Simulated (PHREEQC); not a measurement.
Predominance of Fe at 25 °C: total Fe 0.0004 mol/kgw, C(4) 0.0033, in an inert sodium salt; pH is set by adding NaOH or an inert acid, and the ionic strength runs from 0.021 to 0.16 mol/kgw over the map. No CO2 enters from the air. The second axis is pe, inside the stability field of water, with full redox equilibrium; C(-4) is shut off. Only these solids could form: Hematite, Siderite, Magnetite.  Each point names the form that holds most of the Fe.

All values are PHREEQC results (ion-association model, wateq4f.dat), not measurements.

At pe = -2, how does the predominant form change with pH (grid from 3 to 13, step 1)?

Fe+2 at pH 3 to 5; Hematite (solid) at pH 6 to 13.

At pe = -8, how does the predominant form change with pH (grid from 9 to 13, step 1)?

Magnetite (solid) at pH 9 to 11; Hematite (solid) at pH 12 to 13.

Phases and species missing from the database can't appear, and slow reactions may keep a real system off this map.  Solid Fe(OH)2 and iron metal are not in the database.
